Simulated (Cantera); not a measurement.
Charge: 1 mol SiC, 0.16 mol CO2, 37 mol N2, at 0.100 bar.

Method: chemical equilibrium by Gibbs-energy minimisation in Cantera with the NASA 1993 tables (ideal gas, pure condensed phases). Candidate condensed phases: C, Si, SiC, SiO2, Si2N2O, Si3N4; 34 gas species. N2 is the only nitrogen source here; it is nearly inert below about 1500 K, so the nitride shown seldom forms there in practice. Mutual solubility and eutectic melting of coexisting phases are not modelled. The tables' values for SiN are old estimates; treat these amounts as uncertain. Equilibrium is a limit: real reactors are often held back by kinetics, nucleation or transport.

x: gas mole fraction; n: condensed amount in mol.

```
T (K)   x N2      x CO    x SiO      x Si    x Si2C  n C(graphite)  n Si2N2O(s)  n Si3N4(s)  n SiC(s)
-----  -----  --------  -------  --------  --------  -------------  -----------  ----------  --------
1300   1.000   7.25e-6        …    <1e-12    <1e-12           1.16        0.320       0.120         0
1400   1.000   6.34e-5        …  1.22e-11    <1e-12           1.16        0.318       0.122         0
1500   1.000  0.000413        …  6.40e-10    <1e-12           1.14        0.305       0.130         0
1600   0.993   0.00716        …   1.08e-8  3.42e-11              0       0.0528           0     0.894
1700   0.993   0.00709        …   2.84e-7   1.71e-9              0       0.0476           0     0.896
1800   0.992   0.00657        …   5.29e-6   5.62e-8              0      0.00980           0     0.915
1900   0.991   0.00645  0.00212   3.15e-5   5.52e-7              0            0           0     0.919
2000   0.991   0.00651  0.00206  0.000139   3.82e-6              0            0           0     0.917
2100   0.991   0.00672        …  0.000506   2.07e-5              0            0           0     0.908
2200   0.990   0.00724        …   0.00142   8.32e-5              0            0           0     0.885
```

Q: Complete the blanks.

A: 
- 1300, x SiO: 5.31e-10
- 1400, x SiO: 2.46e-8
- 1500, x SiO: 6.75e-7
- 1600, x SiO: 2.29e-5
- 1700, x SiO: 0.000231
- 1800, x SiO: 0.00175
- 2100, x SiO: 0.00185
- 2200, x SiO: 0.00132
